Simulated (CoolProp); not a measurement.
The fluid at 293.15 K and 7.36 MPa flows at 5 m/s in a round tube of 10 mm bore and 0.25 µm roughness, fully developed (64/Re and Nu = 3.66 if laminar; Colebrook and Gnielinski if turbulent). The same conditions are run with several fluids, on thermodynamics alone (safety and materials aside).

The numbers come from the reference Helmholtz-energy equation of state of each fluid (R410A: Lemmon 2003; n-dodecane: Lemmon 2004; R141b: Lemmon 2006; ammonia: Gao 2020; R1234ze(E): Thol 2016) in CoolProp. Blends and air are pseudo-pure fits.

### Question
Rank R410A, n-dodecane, R141b, ammonia, R1234ze(E) by Reynolds number, highest first.

### Answer
R410A (390000), R1234ze(E) (267000), ammonia (214000), R141b (135000), n-dodecane (23200)

```csv
fluid,Darcy friction factor,pressure drop (Pa/m),heat-transfer coefficient (W/(m² K)),mass flow (kg/h)
R410A,0.0141,19800,10900,1590
n-dodecane,0.0250,23600,3820,1070
R141b,0.0171,26900,6700,1780
ammonia,0.0156,12000,25200,871
R1234ze(E),0.0150,22700,8460,1710
```

Transport values come from each fluid's own correlations; those of R141b, R1234ze(E) are estimates that may be off by 10 % or more.
